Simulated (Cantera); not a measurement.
Cantera with NASA thermochemical tables; ideal gases at 1 bar, condensed phases pure. Values are per mole of reaction as written; species without (g) are pure solids or liquids, kept so even where they would boil at 1 bar.

Task: Between 448 and 598 K, where is each reaction favourable under standard conditions?
- 2 CH3OH(g) + C2H2(g) + Mg(g) → 2 C2H4(g) + Mg(OH)2

Result: 
- 2 CH3OH(g) + C2H2(g) + Mg(g) → 2 C2H4(g) + Mg(OH)2: ΔG° is -647 kJ at 448 K and -600 kJ at 598 K; it stays negative (K > 1). ΔH° is -786 kJ and ΔS° -311 J/K at 598 K.
